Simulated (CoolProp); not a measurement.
The fluid at 298.15 K and 0.102 MPa expands adiabatically to 0.00748 MPa with isentropic efficiency 1. The same conditions are run with several fluids, on thermodynamics alone (safety and materials aside).

Values from CoolProp's reference Helmholtz-energy equation of state of each fluid (carbonyl sulfide: Lemmon 2006; R1234yf: Lemmon 2022; R142b: Lemmon 2006; ammonia: Gao 2020; R22: Kamei 1995).

Q: Rank carbonyl sulfide, R1234yf, R142b, ammonia, R22 by work (kJ/kg), highest first.

A: ammonia (289), carbonyl sulfide (82.1), R22 (60.6), R142b (55.4), R1234yf (50.2)

```
fluid             final temperature (K)                       final phase  final density (kg/m³)
----------------  ---------------------  --------------------------------  ---------------------
carbonyl sulfide                  179.1  two-phase, vapour fraction 0.976                  0.310
R1234yf                           235.8                               gas                  0.437
R142b                             222.8                               gas                  0.408
ammonia                           198.2  two-phase, vapour fraction 0.939                 0.0828
R22                               192.7                               gas                  0.406
```
